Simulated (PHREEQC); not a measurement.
Part of a PHREEQC output (ion-association model, phreeqc.dat) (species under 1e-09 mol/kgw left out):

```
Initial solution 1.

-----------------------------Solution composition------------------------------

	Elements           Molality       Moles

	B                 4.500e-03   4.500e-03
	Cl                4.400e-05   4.400e-05
	F                 3.480e-01   3.480e-01
	N(-3)             3.600e-02   3.600e-02
	Si                4.300e-02   4.300e-02

----------------------------Description of solution----------------------------

                                       pH  =   1.337      Charge balance
                                       pe  =   4.000
    Specific Conductance (µS/cm,  20°C)  = 16328
                        Density (g/cm³)  =   1.00345
                               Volume (L)  =   1.00518
                        Activity of water  =   0.996
                 Ionic strength (mol/kgw)  =   1.355e-01
                       Mass of water (kg)  =   1.000e+00
                 Total alkalinity (eq/kg)  =  -3.120e-01
                       Temperature (°C)  =  20.00
                  Electrical balance (eq)  =  -2.358e-11
 Percent error, 100*(Cat-|An|)/(Cat+|An|)  =  -0.00
                               Iterations  =  14
                                  Total H  = 1.112830e+02
                                  Total O  = 5.550624e+01

----------------------------Distribution of species----------------------------

                                               Log       Log       Log    mole V
   Species          Molality    Activity  Molality  Activity     Gamma  cm³/mol

   H+              5.648e-02   4.599e-02    -1.248    -1.337    -0.089      0.00
   H2O             5.551e+01   9.964e-01     1.744    -0.002     0.000     18.05
B             4.500e-03
   BF4-            4.479e-03   3.433e-03    -2.349    -2.464    -0.116     (0)
   BF3OH-          2.076e-05   1.591e-05    -4.683    -4.798    -0.116     (0)
   BF2(OH)2-       3.280e-07   2.514e-07    -6.484    -6.600    -0.116     (0)
   H3BO3           9.984e-08   1.030e-07    -7.001    -6.987     0.014     38.83
Cl            4.400e-05
   Cl-             4.400e-05   3.283e-05    -4.357    -4.484    -0.127     18.21
F             3.480e-01
   HF              6.969e-02   7.190e-02    -1.157    -1.143     0.014     12.26
   SiF6-2          4.300e-02   1.476e-02    -1.367    -1.831    -0.464     43.44
   BF4-            4.479e-03   3.433e-03    -2.349    -2.464    -0.116     (0)
   F-              1.541e-03   1.140e-03    -2.812    -2.943    -0.131     -1.08
   HF2-            3.934e-04   3.015e-04    -3.405    -3.521    -0.116     22.11
   BF3OH-          2.076e-05   1.591e-05    -4.683    -4.798    -0.116     (0)
   BF2(OH)2-       3.280e-07   2.514e-07    -6.484    -6.600    -0.116     (0)
N(-3)         3.600e-02
   NH4+            3.600e-02   2.590e-02    -1.444    -1.587    -0.143     18.03
Si            4.300e-02
   SiF6-2          4.300e-02   1.476e-02    -1.367    -1.831    -0.464     43.44

------------------------------Saturation indices-------------------------------

  Phase               SI** log IAP   log K(293 K,   1 atm)

  Chalcedony       -5.60     -9.21   -3.61  SiO2
  H2(g)           -10.71    -13.80   -3.09  H2
  H2O(g)           -1.64     -0.00    1.63  H2O
  NH3(g)          -11.55     -9.65    1.90  NH3
  O2(g)           -63.56    -66.42   -2.85  O2
  Quartz           -5.15     -9.21   -4.06  SiO2
  SiO2(a)          -6.46     -9.21   -2.75  SiO2

**For a gas, SI = log10(fugacity). Fugacity = pressure * phi / 1 atm.
  For ideal gases, phi = 1.
```

Task: What share of the F does its main species hold, and what mean charge does dissolved F carry?

Result: SiF6-2 holds 74 % of the F; over all its species the charge per F is -0.27.

Precipitation was switched off in this run. SiF6-2 is the database's only silicon fluoride. Real BF4- forms and hydrolyses slowly; the run takes it at equilibrium. Rows of some solids may be left out of the saturation table. The pe isn't typed and stays at its default of 4, so the indices of metals, sulfur and redox gases mean little. The printed conductance leaves out ions that have no diffusion coefficient in the database.
